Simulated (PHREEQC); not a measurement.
Part of a PHREEQC output (ion-association model, wateq4f.dat) (species under 1e-09 mol/kgw left out):

```
Initial solution 1.

-----------------------------Solution composition------------------------------

	Elements           Molality       Moles

	Cl                4.300e-05   4.300e-05
	Cs                5.800e-04   5.800e-04
	F                 3.058e-02   3.058e-02

----------------------------Description of solution----------------------------

                                       pH  =   2.364      Charge balance
                                       pe  =   4.000
                        Activity of water  =   0.999
                 Ionic strength (mol/kgw)  =   5.210e-03
                       Mass of water (kg)  =   1.000e+00
                 Total alkalinity (eq/kg)  =  -3.004e-02
                       Temperature (°C)  =   5.00
                  Electrical balance (eq)  =   7.045e-12
 Percent error, 100*(Cat-|An|)/(Cat+|An|)  =   0.00
                               Iterations  =   7
                                  Total H  = 1.110425e+02
                                  Total O  = 5.550622e+01

----------------------------Distribution of species----------------------------

                                               Log       Log       Log    mole V
   Species          Molality    Activity  Molality  Activity     Gamma  cm³/mol

   H+              4.630e-03   4.326e-03    -2.334    -2.364    -0.029      0.00
   H2O             5.551e+01   9.994e-01     1.744    -0.000     0.000     18.02
Cl            4.300e-05
   Cl-             4.300e-05   3.986e-05    -4.367    -4.399    -0.033     (0)
Cs            5.800e-04
   Cs+             5.800e-04   5.382e-04    -3.237    -3.269    -0.032     (0)
F             3.058e-02
   HF              2.067e-02   2.069e-02    -1.685    -1.684     0.001     (0)
   F-              4.854e-03   4.499e-03    -2.314    -2.347    -0.033     (0)
   H2F2            2.217e-03   2.220e-03    -2.654    -2.654     0.001     (0)
   HF2-            3.129e-04   2.901e-04    -3.505    -3.538    -0.033     (0)

------------------------------Saturation indices-------------------------------

  Phase               SI** log IAP   log K(278 K,   1 atm)

  H2(g)           -12.73    -15.79   -3.06  H2
  H2O(g)           -2.06     -0.00    2.06  H2O
  O2(g)           -65.01    -67.73   -2.71  O2

**For a gas, SI = log10(fugacity). Fugacity = pressure * phi / 1 atm.
  For ideal gases, phi = 1.
```

Question: What share of the F does its main species hold, and what mean charge does dissolved F carry?

Answer: HF holds 68 % of the F; over all its species the charge per F is -0.17.

This is a speciation only: nothing precipitates in the calculation. Complexes and solids missing from the database can't appear. wateq4f.dat counts part of the HF as a dimer, H2F2, which phreeqc.dat doesn't know; its constant is uncertain. Constants without temperature data keep their 25 °C values here. Rows of some solids may be left out of the saturation table. The pe isn't typed and stays at its default of 4, so the indices of metals, sulfur and redox gases mean little. Solids whose constants lack an enthalpy keep their 25 °C log K in the table.
